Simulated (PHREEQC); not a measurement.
Part of a PHREEQC output (ion-association model, phreeqc.dat) (species under 1e-09 mol/kgw left out):

```
Initial solution 1.

-----------------------------Solution composition------------------------------

	Elements           Molality       Moles

	Cl                1.917e-01   1.917e-01
	Li                1.900e-01   1.900e-01
	N(-3)             1.700e-03   1.700e-03
	Na                1.080e-04   1.080e-04

----------------------------Description of solution----------------------------

                                       pH  =   8.403      Charge balance
                                       pe  =   4.000
    Specific Conductance (µS/cm,  20°C)  = 15563
                        Density (g/cm³)  =   1.00297
                               Volume (L)  =   1.00516
                        Activity of water  =   0.993
                 Ionic strength (mol/kgw)  =   1.917e-01
                       Mass of water (kg)  =   1.000e+00
                 Total alkalinity (eq/kg)  =   1.080e-04
                       Temperature (°C)  =  20.00
                  Electrical balance (eq)  =  -5.798e-16
 Percent error, 100*(Cat-|An|)/(Cat+|An|)  =  -0.00
                               Iterations  =   8
                                  Total H  = 1.110191e+02
                                  Total O  = 5.550622e+01

----------------------------Distribution of species----------------------------

                                               Log       Log       Log    mole V
   Species          Molality    Activity  Molality  Activity     Gamma  cm³/mol

   OH-             2.418e-06   1.722e-06    -5.617    -5.764    -0.147     -3.76
   H+              4.934e-09   3.949e-09    -8.307    -8.403    -0.097      0.00
   H2O             5.551e+01   9.935e-01     1.744    -0.003     0.000     18.05
Cl            1.917e-01
   Cl-             1.917e-01   1.381e-01    -0.717    -0.860    -0.142     18.27
Li            1.900e-01
   Li+             1.900e-01   1.445e-01    -0.721    -0.840    -0.119     -0.91
N(-3)         1.700e-03
   NH4+            1.594e-03   1.096e-03    -2.797    -2.960    -0.163     18.07
   NH3             1.056e-04   1.104e-04    -3.976    -3.957     0.019     24.19
Na            1.080e-04
   Na+             1.080e-04   8.118e-05    -3.967    -4.091    -0.124     -1.21

------------------------------Saturation indices-------------------------------

  Phase               SI** log IAP   log K(293 K,   1 atm)

  H2(g)           -24.85    -27.93   -3.09  H2
  H2O(g)           -1.64     -0.00    1.63  H2O
  Halite           -6.52     -4.95    1.57  NaCl
  NH3(g)           -5.86     -3.96    1.90  NH3
  O2(g)           -35.30    -38.16   -2.85  O2

**For a gas, SI = log10(fugacity). Fugacity = pressure * phi / 1 atm.
  For ideal gases, phi = 1.
```

### Question
What share of the N does its main species hold, and what mean charge does dissolved N carry?

### Answer
NH4+ holds 94 % of the N; over all its species the charge per N is 0.94.

No solid was allowed to form. Complexes and solids missing from the database can't appear. Rows of some solids may be left out of the saturation table. The pe isn't typed and stays at its default of 4, so the indices of metals, sulfur and redox gases mean little.
